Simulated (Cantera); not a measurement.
Cantera run:

```python
import numpy as np
import cantera as ct

gas_names = """
    AL ALH ALO ALOH ALO2 ALO2H AL2 AL2O AL2O2 H HALO HO2 H2 H2O H2O2 Mg MgH MgO MgOH MgO2H2 Mg2 O OH O2
    O3
""".split()
cond_names = """
    AL(cr) AL(L) AL2O3(a) AL2O3(L) H2O(s) H2O(L) Mg(cr) Mg(L) MgAL2O4(s) MgAL2O4(L) MgO(s) MgO(L)
    MgO2H2(s)
""".split()


# ... load() reads the species with a 1 bar reference pressure and builds the phases ...
atoms = {
    'Al2O3': {'AL': 2, 'O': 3},
    'MgO': {'Mg': 1, 'O': 1},
    'H2': {'H': 2},
}
top_T = {}  # K; cautious upper limits of use, not melting points


# ... equilibrate(T, P, feed) seeds the gas with the atoms and calls Mixture.equilibrate('TP', solver="vcs", rtol=1e-11, max_steps=5000) ...
results = []
feed = {'Al2O3': 1, 'MgO': 0.65, 'H2': 0.23}  # mol
T = 1000  # K
P = 100000  # Pa
mix = equilibrate(T, P, feed)
results.append((T, P, feed, dict(zip(mix.species_names, mix.species_moles))))
print(gas.report(threshold=1e-05))
for i in range(1, mix.n_phases):
    print(f"{mix.phase(i).name:16s} {mix.phase_moles(i):12.5e} mol")
```

Output:

```
       temperature   1000 K
          pressure   1e+05 Pa
           density   0.024247 kg/m^3
  mean mol. weight   2.016 kg/kmol
   phase of matter   gas

                          1 kg             1 kmol
                     ---------------   ---------------
          enthalpy        1.0261e+07        2.0687e+07  J
   internal energy        6.1369e+06        1.2372e+07  J
           entropy             82458        1.6624e+05  J/K
    Gibbs function       -7.2197e+07       -1.4555e+08  J
 heat capacity c_p             14962             30163  J/K
 heat capacity c_v             10838             21849  J/K

                      mass frac. Y      mole frac. X     chem. pot. / RT
                     ---------------   ---------------   ---------------
                H2                 1                 1           -17.506
     [  +24 minor]        6.3162e-09        2.7631e-09

AL(L)             0.00000e+00 mol
AL2O3(a)          3.50000e-01 mol
Mg(L)             0.00000e+00 mol
MgAL2O4(s)        6.50000e-01 mol
MgO(s)            0.00000e+00 mol
MgO2H2(s)         0.00000e+00 mol
```

Cantera equilibrium calculation (NASA polynomials, part measured and part estimated; ideal gas, pure solids and liquids). Condensed phases not in the tables: alloys, solid solutions and most ternary compounds.
